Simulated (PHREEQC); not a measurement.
Synthetic water in mg/kgw, 25 °C, pH 6.86, pe 9.3:

| constituent | mg/kgw |
|---|---|
| Na | 269 |
| K | 9.77 |
| Ca | 166 |
| Mg | 141 |
| Cl | 1040 |
| S(6) as SO4 | 905 |
| Alkalinity as HCO3 | 247 |
| F | 5.7 |
| N(5) as NO3 | 10 |
| Sr | 73 |

Valence states are taken as typed.

Computed with PHREEQC (ion-association model, wateq4f.dat).

This is a speciation only: nothing precipitates in the calculation.

Q: Order these Sr species by the share of Sr that they hold, largest first: SrSO4, Sr+2, SrHCO3+.

A: Sr+2 (77 %), SrSO4 (21 %), SrHCO3+ (2.1 %)

The pH is 6.86 and the ionic strength 0.0524 mol/kgw. Saturation is exceeded, for instance for Fluorite, Celestite; the values hold only as long as no solid forms.
